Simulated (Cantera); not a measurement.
Mixture: 10.1 % C2H4, 18.9 % O2, 71.0 % N2, equivalence ratio 1.6, at 1.78 atm, adiabatic and at constant volume. Ignition delay is the time to a rise of 400 K.

Model: GRI-Mech 3.0 (53 species, 325 reactions), integrated in Cantera. GRI-Mech 3.0 was tuned for natural gas; its chemistry of ethylene as a main component is partial and can be far from experiment.

Problem. Predict: delay at 1450 K; delay at 1525 K; delay at 1600 K; delay at 1675 K; delay at 1750 K; apparent activation energy between 1600 and 1750 K.

Solution. 
- delay at 1450 K = 20.8 µs
- delay at 1525 K = 14.2 µs
- delay at 1600 K = 10.4 µs
- delay at 1675 K = 8.06 µs
- delay at 1750 K = 6.43 µs
- apparent activation energy between 1600 and 1750 K = 75 kJ/mol
